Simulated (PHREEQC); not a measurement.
Solution (25 °C): 1.7 mmol/kgw HF, 0.78 mmol/kgw H2SiF6, 0.098 mmol/kgw H3BO3 and 1.9 mmol/kgw HNO3. Closed to the air; pH follows from the charge balance.

Model: ion-association model, wateq4f.dat, run in PHREEQC.

**Question.** Give the saturation index SI = log(IAP/K) of SiO2(a) (SiO2), Chalcedony (SiO2), Quartz (SiO2), before anything precipitates. Which could form?

**Answer.** SiO2(a) -0.95; Chalcedony -0.11; Quartz +0.32. Supersaturated: Quartz. (pH 2.48.)

SiF6-2 is the database's only silicon fluoride. Real BF4- forms and hydrolyses slowly; the run takes it at equilibrium.

A positive SI says that a solid can form, not how fast.
